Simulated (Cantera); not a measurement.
What does this Cantera script print?

```python
import numpy as np
import cantera as ct

gas_names = """
    C CCL CCL2 CCL3 CCL4 C2 C2CL2 C2CL4 C2CL6 C3 C4 C5 CL CL2
""".split()
cond_names = """
    C(gr)
""".split()


# ... load() reads the species with a 1 bar reference pressure and builds the phases ...
atoms = {
    'CCl4': {'C': 1, 'CL': 4},
}
top_T = {'C(gr)': 4500}  # K; cautious upper limits of use, not melting points


# ... equilibrate(T, P, feed) seeds the gas with the atoms and calls Mixture.equilibrate('TP', solver="vcs", rtol=1e-11, max_steps=5000) ...
results = []
feed = {'CCl4': 1}  # mol
T = 1450  # K
for P in [1, 10, 100, 1000, 10000, 100000]:
    mix = equilibrate(T, P, feed)
    results.append((T, P, feed, dict(zip(mix.species_names, mix.species_moles))))
    x = sorted(zip(gas.X, gas.species_names), reverse=True)
    print(f"T = {T:g} K  P = {P:g} Pa  gas = {mix.phase_moles(0):.4g} mol")
    print("   x: " + "  ".join(f"{s} {v:.3e}" for v, s in x if v > 1e-05))
    print("   condensed (mol): " + ("  ".join(f"{mix.phase(i).name} {mix.phase_moles(i):.4g}"
          for i in range(1, mix.n_phases) if mix.phase_moles(i) > 1e-12) or "none"))
```

Output:

```
T = 1450 K  P = 1 Pa  gas = 3.977 mol
   x: CL 9.942e-01  CL2 5.808e-03
   condensed (mol): C(gr) 1
T = 1450 K  P = 10 Pa  gas = 3.8 mol
   x: CL 9.473e-01  CL2 5.273e-02
   condensed (mol): C(gr) 1
T = 1450 K  P = 100 Pa  gas = 3.093 mol
   x: CL 7.066e-01  CL2 2.934e-01
   condensed (mol): C(gr) 1
T = 1450 K  P = 1000 Pa  gas = 2.404 mol
   x: CL2 6.639e-01  CL 3.361e-01
   condensed (mol): C(gr) 1
T = 1450 K  P = 10000 Pa  gas = 2.13 mol
   x: CL2 8.778e-01  CL 1.222e-01  CCL4 1.989e-05
   condensed (mol): C(gr) 0.9999
T = 1450 K  P = 100000 Pa  gas = 2.041 mol
   x: CL2 9.593e-01  CL 4.040e-02  CCL4 2.376e-04  CCL3 1.016e-05
   condensed (mol): C(gr) 0.9995
```

Method: chemical equilibrium by Gibbs-energy minimisation in Cantera with the NASA 1993 tables (ideal gas, pure condensed phases). Gases not in the tables: chlorinated aromatics.
